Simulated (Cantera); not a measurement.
A Cantera script and what it prints.

```python
import numpy as np
import cantera as ct

gas_names = """
    C CN CO CO2 C2 CCN CNC C2N2 C2O C3 C3O2 C4 C4N2 C5 N NCO NO NO2 NO3 N2 N2O O O2 O3 Si SiC SiC2 SiN
    SiO SiO2 Si2 Si2C Si2N Si3
""".split()
cond_names = """
    C(gr) Si(cr) Si(L) SiC(b) SiO2(Lqz) SiO2(hqz) SiO2(L) Si2N2O(s) Si3N4(a)
""".split()


# ... load() reads the species with a 1 bar reference pressure and builds the phases ...
atoms = {
    'Si': {'Si': 1},
    'CO2': {'C': 1, 'O': 2},
    'N2': {'N': 2},
    'O2': {'O': 2},
}
top_T = {'C(gr)': 4500, 'SiC(b)': 3050, 'Si2N2O(s)': 2100, 'Si3N4(a)': 2400}  # K; cautious upper limits of use, not melting points


# ... equilibrate(T, P, feed) seeds the gas with the atoms and calls Mixture.equilibrate('TP', solver="vcs", rtol=1e-11, max_steps=5000) ...
results = []
feed = {'Si': 1, 'CO2': 1.4, 'N2': 19, 'O2': 0.0015}  # mol
for P in [0.1, 0.5, 2.5, 13, 63, 320, 1600, 7900, 40000, 200000, 1000000]:
    for T in [1048, 1098, 1148, 1198, 1248, 1298, 1348, 1398, 1448, 1498, 1548, 1598, 1648]:
        mix = equilibrate(T, P, feed)
        results.append((T, P, feed, dict(zip(mix.species_names, mix.species_moles))))

for T, P, feed, n in results:
    print(f"{T:7g} {P:10.4g}  " + (" + ".join(c for c in cond_names if n.get(c, 0) > 1e-12) or "gas only"))
```

Output:

```
   1048        0.1  SiO2(hqz) + Si2N2O(s)
   1098        0.1  SiO2(hqz) + Si2N2O(s)
   1148        0.1  SiO2(hqz) + Si2N2O(s)
   1198        0.1  SiO2(hqz) + Si2N2O(s)
   1248        0.1  SiO2(hqz)
   1298        0.1  SiO2(hqz)
   1348        0.1  SiO2(hqz)
   1398        0.1  SiO2(hqz)
   1448        0.1  SiO2(hqz)
   1498        0.1  SiO2(hqz)
   1548        0.1  SiO2(hqz)
   1598        0.1  SiO2(hqz)
   1648        0.1  gas only
   1048        0.5  SiO2(hqz) + Si2N2O(s)
   1098        0.5  SiO2(hqz) + Si2N2O(s)
   1148        0.5  SiO2(hqz) + Si2N2O(s)
   1198        0.5  SiO2(hqz) + Si2N2O(s)
   1248        0.5  SiO2(hqz) + Si2N2O(s)
   1298        0.5  SiO2(hqz)
   1348        0.5  SiO2(hqz)
   1398        0.5  SiO2(hqz)
   1448        0.5  SiO2(hqz)
   1498        0.5  SiO2(hqz)
   1548        0.5  SiO2(hqz)
   1598        0.5  SiO2(hqz)
   1648        0.5  SiO2(hqz)
   1048        2.5  SiO2(hqz) + Si2N2O(s)
   1098        2.5  SiO2(hqz) + Si2N2O(s)
   1148        2.5  SiO2(hqz) + Si2N2O(s)
   1198        2.5  SiO2(hqz) + Si2N2O(s)
   1248        2.5  SiO2(hqz) + Si2N2O(s)
   1298        2.5  SiO2(hqz) + Si2N2O(s)
   1348        2.5  SiO2(hqz)
   1398        2.5  SiO2(hqz)
   1448        2.5  SiO2(hqz)
   1498        2.5  SiO2(hqz)
   1548        2.5  SiO2(hqz)
   1598        2.5  SiO2(hqz)
   1648        2.5  SiO2(hqz)
   1048         13  SiO2(hqz) + Si2N2O(s)
   1098         13  SiO2(hqz) + Si2N2O(s)
   1148         13  SiO2(hqz) + Si2N2O(s)
   1198         13  SiO2(hqz) + Si2N2O(s)
   1248         13  SiO2(hqz) + Si2N2O(s)
   1298         13  SiO2(hqz) + Si2N2O(s)
   1348         13  SiO2(hqz) + Si2N2O(s)
   1398         13  SiO2(hqz) + Si2N2O(s)
   1448         13  SiO2(hqz)
   1498         13  SiO2(hqz)
   1548         13  SiO2(hqz)
   1598         13  SiO2(hqz)
   1648         13  SiO2(hqz)
   1048         63  SiO2(hqz) + Si2N2O(s)
   1098         63  SiO2(hqz) + Si2N2O(s)
   1148         63  SiO2(hqz) + Si2N2O(s)
   1198         63  SiO2(hqz) + Si2N2O(s)
   1248         63  SiO2(hqz) + Si2N2O(s)
   1298         63  SiO2(hqz) + Si2N2O(s)
   1348         63  SiO2(hqz) + Si2N2O(s)
   1398         63  SiO2(hqz) + Si2N2O(s)
   1448         63  SiO2(hqz) + Si2N2O(s)
   1498         63  SiO2(hqz)
   1548         63  SiO2(hqz)
   1598         63  SiO2(hqz)
   1648         63  SiO2(hqz)
   1048        320  C(gr) + SiO2(hqz) + Si2N2O(s)
   1098        320  SiO2(hqz) + Si2N2O(s)
   1148        320  SiO2(hqz) + Si2N2O(s)
   1198        320  SiO2(hqz) + Si2N2O(s)
   1248        320  SiO2(hqz) + Si2N2O(s)
   1298        320  SiO2(hqz) + Si2N2O(s)
   1348        320  SiO2(hqz) + Si2N2O(s)
   1398        320  SiO2(hqz) + Si2N2O(s)
   1448        320  SiO2(hqz) + Si2N2O(s)
   1498        320  SiO2(hqz) + Si2N2O(s)
   1548        320  SiO2(hqz) + Si2N2O(s)
   1598        320  SiO2(hqz)
   1648        320  SiO2(hqz)
   1048       1600  C(gr) + SiO2(hqz)
   1098       1600  C(gr) + SiO2(hqz)
   1148       1600  SiO2(hqz) + Si2N2O(s)
   1198       1600  SiO2(hqz) + Si2N2O(s)
   1248       1600  SiO2(hqz) + Si2N2O(s)
   1298       1600  SiO2(hqz) + Si2N2O(s)
   1348       1600  SiO2(hqz) + Si2N2O(s)
   1398       1600  SiO2(hqz) + Si2N2O(s)
   1448       1600  SiO2(hqz) + Si2N2O(s)
   1498       1600  SiO2(hqz) + Si2N2O(s)
   1548       1600  SiO2(hqz) + Si2N2O(s)
   1598       1600  SiO2(hqz) + Si2N2O(s)
   1648       1600  SiO2(hqz) + Si2N2O(s)
   1048       7900  C(gr) + SiO2(hqz)
   1098       7900  C(gr) + SiO2(hqz)
   1148       7900  C(gr) + SiO2(hqz)
   1198       7900  C(gr) + SiO2(hqz) + Si2N2O(s)
   1248       7900  SiO2(hqz) + Si2N2O(s)
   1298       7900  SiO2(hqz) + Si2N2O(s)
   1348       7900  SiO2(hqz) + Si2N2O(s)
   1398       7900  SiO2(hqz) + Si2N2O(s)
   1448       7900  SiO2(hqz) + Si2N2O(s)
   1498       7900  SiO2(hqz) + Si2N2O(s)
   1548       7900  SiO2(hqz) + Si2N2O(s)
   1598       7900  SiO2(hqz) + Si2N2O(s)
   1648       7900  SiO2(hqz) + Si2N2O(s)
   1048      4e+04  C(gr) + SiO2(hqz)
   1098      4e+04  C(gr) + SiO2(hqz)
   1148      4e+04  C(gr) + SiO2(hqz)
   1198      4e+04  C(gr) + SiO2(hqz)
   1248      4e+04  C(gr) + SiO2(hqz) + Si2N2O(s)
   1298      4e+04  SiO2(hqz) + Si2N2O(s)
   1348      4e+04  SiO2(hqz) + Si2N2O(s)
   1398      4e+04  SiO2(hqz) + Si2N2O(s)
   1448      4e+04  SiO2(hqz) + Si2N2O(s)
   1498      4e+04  SiO2(hqz) + Si2N2O(s)
   1548      4e+04  SiO2(hqz) + Si2N2O(s)
   1598      4e+04  SiO2(hqz) + Si2N2O(s)
   1648      4e+04  SiO2(hqz) + Si2N2O(s)
   1048      2e+05  C(gr) + SiO2(hqz)
   1098      2e+05  C(gr) + SiO2(hqz)
   1148      2e+05  C(gr) + SiO2(hqz)
   1198      2e+05  C(gr) + SiO2(hqz)
   1248      2e+05  C(gr) + SiO2(hqz)
   1298      2e+05  C(gr) + SiO2(hqz)
   1348      2e+05  C(gr) + SiO2(hqz) + Si2N2O(s)
   1398      2e+05  SiO2(hqz) + Si2N2O(s)
   1448      2e+05  SiO2(hqz) + Si2N2O(s)
   1498      2e+05  SiO2(hqz) + Si2N2O(s)
   1548      2e+05  SiO2(hqz) + Si2N2O(s)
   1598      2e+05  SiO2(hqz) + Si2N2O(s)
   1648      2e+05  SiO2(hqz) + Si2N2O(s)
   1048      1e+06  C(gr) + SiO2(hqz)
   1098      1e+06  C(gr) + SiO2(hqz)
   1148      1e+06  C(gr) + SiO2(hqz)
   1198      1e+06  C(gr) + SiO2(hqz)
   1248      1e+06  C(gr) + SiO2(hqz)
   1298      1e+06  C(gr) + SiO2(hqz)
   1348      1e+06  C(gr) + SiO2(hqz)
   1398      1e+06  C(gr) + SiO2(hqz)
   1448      1e+06  C(gr) + SiO2(hqz) + Si2N2O(s)
   1498      1e+06  SiO2(hqz) + Si2N2O(s)
   1548      1e+06  SiO2(hqz) + Si2N2O(s)
   1598      1e+06  SiO2(hqz) + Si2N2O(s)
   1648      1e+06  SiO2(hqz) + Si2N2O(s)
```

Equilibrium computed with Cantera from the NASA thermochemical tables; the gas is ideal and each condensed phase is pure. N2 is the only nitrogen source here; it is nearly inert below about 1500 K, so the nitride shown seldom forms there in practice. Mutual solubility and eutectic melting of coexisting phases are not modelled. The tables hold silica as quartz up to 1696 K and as liquid above; real silica turns to tridymite and cristobalite and melts near 1996 K.
